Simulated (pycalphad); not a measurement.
## Effect of Si content in Mg-Si

Computed with pycalphad from the COST 507 light-alloy database (1999), at 1 atm. The data set is of 1999 and partly superseded. Amounts are mole fractions of atoms. Kinetics are ignored, which matters at the lower temperatures.

```tsv
alloy	liquidus (K)	first solid	solidus (K)	phases at 370 K
Mg-4.708Si (wt.%)	1035	MG2SI	912	HCP_A3 0.88, MG2SI 0.12
Mg-7.039Si (wt.%)	1089	MG2SI	912	HCP_A3 0.82, MG2SI 0.18
Mg-9.356Si (wt.%)	1131	MG2SI	912	HCP_A3 0.75, MG2SI 0.25
Mg-13.95Si (wt.%)	1199	MG2SI	912	HCP_A3 0.63, MG2SI 0.37
Mg-18.48Si (wt.%)	1252	MG2SI	912	HCP_A3 0.51, MG2SI 0.49
Mg-27.38Si (wt.%)	1323	MG2SI	912	MG2SI 0.74, HCP_A3 0.26
```

Database names, with the compositions (at.%) that they take in these runs: MG2SI: Mg 67 Si 33. HCP_A3 is hcp.
